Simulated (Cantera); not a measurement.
Cantera run, input and output.

```python
import numpy as np
import cantera as ct

gas = ct.Solution("gri30.yaml")


def delay(T, t_max=10):
    gas.TPX = T, 3300000, {'CH3OH': 1, 'O2': 0.938, 'N2': 3.52}
    reactor = ct.IdealGasConstPressureReactor(gas, clone=False)
    net = ct.ReactorNet([reactor])
    net.rtol, net.atol = 1e-8, 1e-16
    while net.time < t_max:
        t_old, T_old = net.time, reactor.T
        net.step()
        if reactor.T > T + 400:  # ignition: a rise of 400 K
            return t_old + (T + 400 - T_old) / (reactor.T - T_old) * (net.time - t_old)
    return np.nan


taus = []
for T in [1125, 1200, 1275, 1350, 1425]:
    taus.append(delay(T))
    print(f"T0 = {T:6g} K   tau = {taus[-1]:.4e} s")

# d ln(tau) / d ln(k), from doubling and halving each rate constant
T, sens = 1275, []
for i in range(gas.n_reactions):
    gas.set_multiplier(2.0, i)
    up = delay(T)
    gas.set_multiplier(0.5, i)
    down = delay(T)
    gas.set_multiplier(1.0, i)
    sens.append((np.log(up / down) / np.log(4.0), gas.reaction(i).equation))
sens.sort(key=lambda x: -abs(x[0]))
print(f"sensitivities at {T} K")
for s, eq in sens[:10]:
    print(f"{s:8.3f}  {eq}")
```

Output:

```
T0 =   1125 K   tau = 2.3308e-03 s
T0 =   1200 K   tau = 5.9641e-04 s
T0 =   1275 K   tau = 1.8033e-04 s
T0 =   1350 K   tau = 6.3009e-05 s
T0 =   1425 K   tau = 2.5026e-05 s
sensitivities at 1275 K
  -0.335  2 OH (+M) <=> H2O2 (+M)
  -0.239  CH2O + HO2 <=> H2O2 + HCO
  -0.169  CH3 + OH (+M) <=> CH3OH (+M)
  -0.144  CH2(S) + H2O (+M) <=> CH3OH (+M)
  -0.075  CH2O + O2 <=> HCO + HO2
  -0.052  CH3OH + OH <=> CH3O + H2O
  -0.050  H + O2 <=> O + OH
  -0.041  CH2O + H (+M) <=> CH3O (+M)
   0.040  CH3O + O2 <=> CH2O + HO2
   0.035  CH3OH + H <=> CH2OH + H2
```

Model: GRI-Mech 3.0 (53 species, 325 reactions), integrated in Cantera. GRI-Mech 3.0 was tuned for natural gas; its chemistry of methanol as a main component is partial and can be far from experiment. The pressure lies above the range GRI-Mech 3.0 was tuned for (to about 10 atm).
